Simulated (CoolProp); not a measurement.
Vapour-liquid equilibrium of R134a (1) + CF3OCH3 (HFE-143m) (2) at 2.06 MPa; x and y are mole fractions of (1).

Computed with CoolProp (multi-fluid Helmholtz-energy mixture model, Tillner-Roth 1994 and Akasaka 2012; pair parameters Bell 2016).

### Question
Give the bubble temperature and the first vapour's composition at x = 0.35, 0.75, 0.85. Is there an azeotrope?

### Answer
x = 0.35: 346.2 K, y = 0.374; x = 0.75: 343.3 K, y = 0.765; x = 0.85: 342.8 K, y = 0.860. No azeotrope shows between x = 0.05 and 0.95.

Pair parameters are fitted to limited data, so mixtures are less certain than the pure fluids.
